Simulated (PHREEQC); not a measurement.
**Polishing slurry liquid**

A solution holds 0.0082 mol/kgw H2SO4 and 1.6e-06 mol/kgw H4SiO4, at 20 °C. Closed to the air; pH follows from the charge balance.

Computed with PHREEQC (ion-association model, wateq4f.dat).

Problem. Give the saturation index SI = log(IAP/K) of Quartz (SiO2), SiO2(a) (SiO2), before anything precipitates. Which could form?

Solution. Quartz -1.74; SiO2(a) -3.04. All of them are undersaturated. (pH 1.93.)

A positive SI says that a solid can form, not how fast.
